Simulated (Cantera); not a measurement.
A closed system holds: 1 mol CH3SiH3, 0.03 mol C3H8, a varied amount of H2, held at 128 Torr.

Method: chemical equilibrium by Gibbs-energy minimisation in Cantera with the NASA 1993 tables (ideal gas, pure condensed phases). Candidate condensed phases: C, C6H6, C7H8, C8H18, Si, SiC; 87 gas species. The feed counts by its element totals alone. Rates play no part.

Stable condensed phases, one row left out:

```
T in °C \ n(H2) in mol
           25   35   49   69   97  140  190  270  380  530  740 1000
   1777     A    A    B    B    B    B    B    B    B    B    B    B
   1677     A    A    A    A    B    B    B    B    B    B    B    B
   1627     A    A    A    A    A    B    B    B    B    B    B    B
   1577     A    A    A    A    A    B    B    B    B    B    B    B
   1527     A    A    A    A    A    A    B    B    B    B    B    B
   1477     A    A    A    A    A    A    A    B    B    B    B    B
   1427     A    A    A    A    A    A    A    B    B    B    B    B
   1377     A    A    A    A    A    A    A    A    B    B    B    B
   1327     A    A    A    A    A    A    A    B    B    B    B    B
```

A: C + SiC; B: SiC.

Question: Give the row for 1727 °C.

Answer: 25: C + SiC; 35: C + SiC; 49: C + SiC; 69: SiC; 97: SiC; 140: SiC; 190: SiC; 270: SiC; 380: SiC; 530: SiC; 740: SiC; 1000: SiC.
